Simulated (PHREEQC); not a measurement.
PHREEQC input (Pitzer model, pitzer.dat):

```
SOLUTION 1
  temp 20
  units mol/kgw
  pH 7 charge
  Cl 5.8
  Mg 2.9
  B 0.033
END
```

Output (species under 1e-08 mol/kgw left out):

```
Initial solution 1.

-----------------------------Solution composition------------------------------

	Elements           Molality       Moles

	B                 3.300e-02   3.300e-02
	Cl                5.800e+00   5.800e+00
	Mg                2.900e+00   2.900e+00

----------------------------Description of solution----------------------------

                                       pH  =   3.348      Charge balance
                                       pe  =   4.000
    Specific Conductance (µS/cm,  20°C)  = 118702
                        Density (g/cm³)  =   1.19108
                               Volume (L)  =   1.07310
                        Activity of water  =   0.731
                 Ionic strength (mol/kgw)  =   8.700e+00
                       Mass of water (kg)  =   1.000e+00
                 Total alkalinity (eq/kg)  =   5.010e-13
                       Temperature (°C)  =  20.00
                  Electrical balance (eq)  =   4.519e-09
 Percent error, 100*(Cat-|An|)/(Cat+|An|)  =   0.00
                               Iterations  =  21
                         Gamma iterations  =   7
                      Osmotic coefficient  =   1.99319
                         Density of water  =   0.99820
                                  Total H  = 1.111115e+02
                                  Total O  = 5.560524e+01

----------------------------Distribution of species----------------------------

                                                    MacInnes  MacInnes
                                MacInnes       Log       Log       Log    mole V
   Species          Molality    Activity  Molality  Activity     Gamma  cm³/mol

   H+              2.890e-05   4.488e-04    -4.539    -3.348     1.191      0.00
   H2O             5.551e+01   7.308e-01     1.744    -0.136     0.000     18.05
B             3.300e-02
   B(OH)3          3.297e-02   9.475e-02    -1.482    -1.023     0.458     38.83
   MgB(OH)4+       2.419e-05   1.651e-04    -4.616    -3.782     0.834     (0)
   B(OH)4-         4.061e-06   8.898e-08    -5.391    -7.051    -1.659     (0)
   B3O3(OH)4-      5.688e-07   1.052e-07    -6.245    -6.978    -0.733     (0)
Cl            5.800e+00
   Cl-             5.800e+00   3.919e+00     0.763     0.593    -0.170     20.35
Mg            2.900e+00
   Mg+2            2.900e+00   7.403e+01     0.462     1.869     1.407    -16.55
   MgB(OH)4+       2.419e-05   1.651e-04    -4.616    -3.782     0.834     (0)
   MgOH+           7.581e-08   1.201e-07    -7.120    -6.921     0.200     (0)

------------------------------Saturation indices-------------------------------

  Phase               SI** log IAP   log K(293 K,   1 atm)

  Bischofite       -2.42      2.24    4.65  MgCl2:6H2O
  Boric_acid,s     -0.99     -1.02   -0.03  B(OH)3
  Brucite          -9.10    -20.04  -10.94  Mg(OH)2
  H2O(g)           -1.77     -0.14    1.63  H2O
  MgCl2_2H2O      -12.20      2.78   14.98  MgCl2:2H2O
  MgCl2_4H2O       -4.57      2.51    7.08  MgCl2:4H2O

**For a gas, SI = log10(fugacity). Fugacity = pressure * phi / 1 atm.
  For ideal gases, phi = 1.
```

Precipitation was switched off in this run. In brines, pH and single-ion activities rest on the MacInnes convention. Rows of some solids may be left out of the saturation table. The pe isn't typed and stays at its default of 4, so the indices of metals, sulfur and redox gases mean little.
